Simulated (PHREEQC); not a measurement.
PHREEQC input (ion-association model, wateq4f.dat):

```
SOLUTION 1
  temp 25
  units mol/kgw
  pH 7 charge
  S(6) 0.077
  Fe(2) 0.013
  Cl 0.0032
  Ca 0.0016
END
```

Output (species under 1e-12 mol/kgw left out):

```
Initial solution 1.

-----------------------------Solution composition------------------------------

	Elements           Molality       Moles

	Ca                1.600e-03   1.600e-03
	Cl                3.200e-03   3.200e-03
	Fe(2)             1.300e-02   1.300e-02
	S(6)              7.700e-02   7.700e-02

----------------------------Description of solution----------------------------

                                       pH  =   1.218      Charge balance
                                       pe  =   4.000
                        Activity of water  =   0.997
                 Ionic strength (mol/kgw)  =   1.215e-01
                       Mass of water (kg)  =   1.000e+00
                 Total alkalinity (eq/kg)  =  -1.280e-01
                       Temperature (°C)  =  25.00
                  Electrical balance (eq)  =  -4.751e-12
 Percent error, 100*(Cat-|An|)/(Cat+|An|)  =  -0.00
                               Iterations  =   8
                                  Total H  = 1.111404e+02
                                  Total O  = 5.581422e+01

----------------------------Distribution of species----------------------------

                                               Log       Log       Log    mole V
   Species          Molality    Activity  Molality  Activity     Gamma  cm³/mol

   H+              7.411e-02   6.058e-02    -1.130    -1.218    -0.088      0.00
   H2O             5.551e+01   9.972e-01     1.744    -0.001     0.000     18.07
Ca            1.600e-03
   Ca+2            9.355e-04   3.458e-04    -3.029    -3.461    -0.432     (0)
   CaSO4           4.509e-04   4.637e-04    -3.346    -3.334     0.012     (0)
   CaHSO4+         2.136e-04   1.646e-04    -3.670    -3.784    -0.113     (0)
Cl            3.200e-03
   Cl-             3.187e-03   2.390e-03    -2.497    -2.622    -0.125     (0)
   FeCl+           1.258e-05   9.695e-06    -4.900    -5.013    -0.113     (0)
Fe(2)         1.300e-02
   Fe+2            7.757e-03   2.939e-03    -2.110    -2.532    -0.422     (0)
   FeSO4           3.415e-03   3.512e-03    -2.467    -2.454     0.012     (0)
   FeHSO4+         1.815e-03   1.399e-03    -2.741    -2.854    -0.113     (0)
   FeCl+           1.258e-05   9.695e-06    -4.900    -5.013    -0.113     (0)
   FeOH+           1.985e-11   1.530e-11   -10.702   -10.815    -0.113     (0)
S(6)          7.700e-02
   HSO4-           5.186e-02   3.958e-02    -1.285    -1.403    -0.117     (0)
   SO4-2           1.925e-02   6.720e-03    -1.716    -2.173    -0.457     (0)
   FeSO4           3.415e-03   3.512e-03    -2.467    -2.454     0.012     (0)
   FeHSO4+         1.815e-03   1.399e-03    -2.741    -2.854    -0.113     (0)
   CaSO4           4.509e-04   4.637e-04    -3.346    -3.334     0.012     (0)
   CaHSO4+         2.136e-04   1.646e-04    -3.670    -3.784    -0.113     (0)

------------------------------Saturation indices-------------------------------

  Phase               SI** log IAP   log K(298 K,   1 atm)

  Gypsum           -1.06     -5.64   -4.58  CaSO4:2H2O
  H2(g)           -10.44    -13.59   -3.15  H2
  H2O(g)           -1.51     -0.00    1.51  H2O
  Melanterite      -2.50     -4.71   -2.21  FeSO4:7H2O
  O2(g)           -62.32    -65.21   -2.89  O2
  Portlandite     -23.83     -1.03   22.80  Ca(OH)2

**For a gas, SI = log10(fugacity). Fugacity = pressure * phi / 1 atm.
  For ideal gases, phi = 1.
```

Precipitation was switched off in this run. Species that the database lacks are ignored. Rows of some solids may be left out of the saturation table. The pe isn't typed and stays at its default of 4, so the indices of metals, sulfur and redox gases mean little.
